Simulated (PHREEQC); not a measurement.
Predominance of As at 10 °C: total As 0.0008 mol/kgw, in an inert sodium salt; pH is set by adding NaOH or an inert acid, and the ionic strength runs from 0.10 to 0.23 mol/kgw over the map. No CO2 enters from the air. The second axis is pe, inside the stability field of water, with full redox equilibrium. Solids allowed: Arsenolite, As_native. Others were left out.  Each point names the form that holds most of the As.

Computed with PHREEQC (ion-association model, wateq4f.dat).

At pe = -2, how does the predominant form change with pH (grid from 3 to 13, step 1)?

As_native (solid) at pH 3 to 5; H3AsO3 (aq) at pH 6 to 8; HAsO4-2 at pH 9 to 11; AsO4-3 at pH 12 to 13.

At pe = 4, how does the predominant form change with pH (grid from 1 to 13, step 1)?

H3AsO3 (aq) at pH 1 to 4; H2AsO4- at pH 5 to 6; HAsO4-2 at pH 7 to 11; AsO4-3 at pH 12 to 13.

Phases and species missing from the database can't appear, and slow reactions may keep a real system off this map. Constants without temperature data keep their 25 °C values here.
